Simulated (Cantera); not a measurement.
Source: NASA polynomial tables (part measured, part estimated), evaluated in Cantera. Values are per mole of reaction as written; species without (g) are pure solids or liquids, kept so even where they would boil at 1 bar.

Problem. Between 500 and 1500 K, where is each reaction favourable under standard conditions?
- Cr2O3 + 3 NO(g) ⇌ 2 Cr + 3 NO2(g)
- Cr2O3 + 7 NO(g) ⇌ 2 CrN + 5 NO2(g)

Solution. 
- Cr2O3 + 3 NO(g) ⇌ 2 Cr + 3 NO2(g): ΔG° is 938 kJ at 500 K and 910 kJ at 1500 K; it stays positive (K < 1). ΔH° is 951 kJ and ΔS° 27 J/K at 1500 K.
- Cr2O3 + 7 NO(g) ⇌ 2 CrN + 5 NO2(g): ΔG° is 574 kJ at 500 K and 868 kJ at 1500 K; it stays positive (K < 1). ΔH° is 431 kJ and ΔS° -291 J/K at 1500 K.
